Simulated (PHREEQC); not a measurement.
0.92 g of hydrous ferric oxide (600 m²/g; 0.2 weak and 0.005 strong sites per Fe, Dzombak-Morel constants, diffuse double layer) in 1 kg of water with 0.1 mol/kgw of an inert sodium salt and 0.0083 mmol/kgw NaAsO2, at 25 °C; the pH is set by adding NaOH or the inert anion's acid. The system is closed to oxygen. CO2 from the air is kept out. Precipitation was switched off in this run.

All values are PHREEQC results (ion-association model, wateq4f.dat), not measurements.

Problem. Predict surface charge σ (C/m²), surface potential ψ (mV) at pH = 4, 7.75.

Solution. 
| pH | surface charge σ (C/m²) | surface potential ψ (mV) |
|---|---|---|
| 4 | 0.320 | 146 |
| 7.75 | 0.013 | 17 |

Complexes and solids missing from the database can't appear.
